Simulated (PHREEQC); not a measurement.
Part of a PHREEQC output (ion-association model, wateq4f.dat) (species under 1e-09 mol/kgw left out):

```
Initial solution 1.

-----------------------------Solution composition------------------------------

	Elements           Molality       Moles

	Cl                5.200e-03   5.200e-03
	K                 2.340e-03   2.340e-03
	N(-3)             5.200e-03   5.200e-03
	P                 1.170e-03   1.170e-03

----------------------------Description of solution----------------------------

                                       pH  =   7.920      Charge balance
                                       pe  =   4.000
                        Activity of water  =   1.000
                 Ionic strength (mol/kgw)  =   8.399e-03
                       Mass of water (kg)  =   1.000e+00
                 Total alkalinity (eq/kg)  =   1.170e-03
                       Temperature (°C)  =  20.00
                  Electrical balance (eq)  =   1.827e-14
 Percent error, 100*(Cat-|An|)/(Cat+|An|)  =   0.00
                               Iterations  =   9
                                  Total H  = 1.110344e+02
                                  Total O  = 5.551090e+01

----------------------------Distribution of species----------------------------

                                               Log       Log       Log    mole V
   Species          Molality    Activity  Molality  Activity     Gamma  cm³/mol

   OH-             6.223e-07   5.650e-07    -6.206    -6.248    -0.042     (0)
   H+              1.307e-08   1.201e-08    -7.884    -7.920    -0.036      0.00
   H2O             5.551e+01   9.998e-01     1.744    -0.000     0.000     18.05
Cl            5.200e-03
   Cl-             5.200e-03   4.723e-03    -2.284    -2.326    -0.042     (0)
K             2.340e-03
   K+              2.337e-03   2.122e-03    -2.631    -2.673    -0.042     (0)
   KHPO4-          3.174e-06   2.895e-06    -5.498    -5.538    -0.040     (0)
N(-3)         5.200e-03
   NH4+            5.048e-03   4.591e-03    -2.297    -2.338    -0.041     (0)
   NH3             1.520e-04   1.520e-04    -3.818    -3.818     0.000     (0)
P             1.170e-03
   HPO4-2          1.014e-03   6.996e-04    -2.994    -3.155    -0.161     (0)
   H2PO4-          1.527e-04   1.393e-04    -3.816    -3.856    -0.040     (0)
   KHPO4-          3.174e-06   2.895e-06    -5.498    -5.538    -0.040     (0)
   PO4-3           5.467e-08   2.372e-08    -7.262    -7.625    -0.363     (0)

------------------------------Saturation indices-------------------------------

  Phase               SI** log IAP   log K(293 K,   1 atm)

  H2(g)           -23.84    -26.97   -3.13  H2
  H2O(g)           -1.64     -0.00    1.64  H2O
  NH3(g)           -5.69     -3.82    1.87  NH3
  O2(g)           -37.23    -40.08   -2.85  O2

**For a gas, SI = log10(fugacity). Fugacity = pressure * phi / 1 atm.
  For ideal gases, phi = 1.
```

Task: What share of the N does its main species hold, and what mean charge does dissolved N carry?

Result: NH4+ holds 97 % of the N; over all its species the charge per N is 0.97.

This is a speciation only: nothing precipitates in the calculation. H3PO4, which wateq4f.dat lacks, is added to it with the constant of phreeqc.dat. Rows of some solids may be left out of the saturation table. The pe isn't typed and stays at its default of 4, so the indices of metals, sulfur and redox gases mean little.
